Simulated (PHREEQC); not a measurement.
Part of a PHREEQC output (ion-association model, wateq4f.dat) (species under 1e-09 mol/kgw left out):

```
Initial solution 1.

-----------------------------Solution composition------------------------------

	Elements           Molality       Moles

	Na                1.860e-02   1.860e-02
	Se(4)             9.300e-03   9.300e-03

----------------------------Description of solution----------------------------

                                       pH  =  10.092      Charge balance
                                       pe  =   4.000
                        Activity of water  =   1.000
                 Ionic strength (mol/kgw)  =   2.775e-02
                       Mass of water (kg)  =   1.000e+00
                 Total alkalinity (eq/kg)  =  -2.090e-15
                       Temperature (°C)  =  25.00
                  Electrical balance (eq)  =  -2.245e-14
 Percent error, 100*(Cat-|An|)/(Cat+|An|)  =  -0.00
                               Iterations  =   8
                                  Total H  = 1.110127e+02
                                  Total O  = 5.553426e+01

----------------------------Distribution of species----------------------------

                                               Log       Log       Log    mole V
   Species          Molality    Activity  Molality  Activity     Gamma  cm³/mol

   OH-             1.458e-04   1.237e-04    -3.836    -3.908    -0.071     (0)
   H2O             5.551e+01   9.995e-01     1.744    -0.000     0.000     18.07
Na            1.860e-02
   Na+             1.860e-02   1.592e-02    -1.730    -1.798    -0.068     (0)
Se(4)         9.300e-03
   SeO3-2          9.154e-03   4.867e-03    -2.038    -2.313    -0.274     (0)
   HSeO3-          1.458e-04   1.245e-04    -3.836    -3.905    -0.069     (0)

------------------------------Saturation indices-------------------------------

  Phase               SI** log IAP   log K(298 K,   1 atm)

  H2(g)           -28.18    -31.33   -3.15  H2
  H2O(g)           -1.51     -0.00    1.51  H2O
  O2(g)           -26.82    -29.71   -2.89  O2
  SeO2            -14.12    -22.50   -8.38  SeO2

**For a gas, SI = log10(fugacity). Fugacity = pressure * phi / 1 atm.
  For ideal gases, phi = 1.
```

### Question
What share of the Se does its main species hold, and what mean charge does dissolved Se carry?

### Answer
SeO3-2 holds 98 % of the Se; over all its species the charge per Se is -1.98.

Precipitation was switched off in this run. Species that the database lacks are ignored. Rows of some solids may be left out of the saturation table. The pe isn't typed and stays at its default of 4, so the indices of metals, sulfur and redox gases mean little.
